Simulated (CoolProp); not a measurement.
A simple Rankine cycle with R1234ze(Z): condensing at 320.15 K, boiler at 1.29 MPa, turbine inlet 439 K, turbine efficiency 0.85, pump efficiency 0.7, no recuperator. Each further row changes one setting.

The numbers come from the reference Helmholtz-energy equation of state, Akasaka 2019 in CoolProp.

```csv
case,thermal efficiency (%),net work (kJ/kg),heat in (kJ/kg),turbine exit temperature (K),volume ratio over the turbine
as stated,9.7,29.1,301,399.9,3.59
condensing temperature 312.15 K,___,___,311,393.4,___
boiler pressure 0.903 MPa,7.2,22.0,306,411.8,___
turbine efficiency 0.75,8.5,___,301,403.3,3.62
```

Complete the blanks.


- condensing temperature 312.15 K, thermal efficiency (%): 11.1
- condensing temperature 312.15 K, net work (kJ/kg): 34.6
- condensing temperature 312.15 K, volume ratio over the turbine: 4.54
- boiler pressure 0.903 MPa, volume ratio over the turbine: 2.48
- turbine efficiency 0.75, net work (kJ/kg): 25.5
